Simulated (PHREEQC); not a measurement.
Solution (25 °C): 0.72 mol Na2SO4, 0.27 mol H3BO3 and 0.03 mol KBr per kg of water. Closed to the air; pH follows from the charge balance.

Model: Pitzer model, pitzer.dat, run in PHREEQC.

Problem. Give the saturation index SI = log(IAP/K) of KB5O8:4H2O (KB5O8:4H2O), Glaserite (NaK3(SO4)2), Borax (Na2(B4O5(OH)4):8H2O), before anything precipitates. Which could form?

Solution. KB5O8:4H2O -5.01; Glaserite -4.94; Borax -5.85. All of them are undersaturated. (pH 4.82.)

In brines, pH and single-ion activities rest on the MacInnes convention.
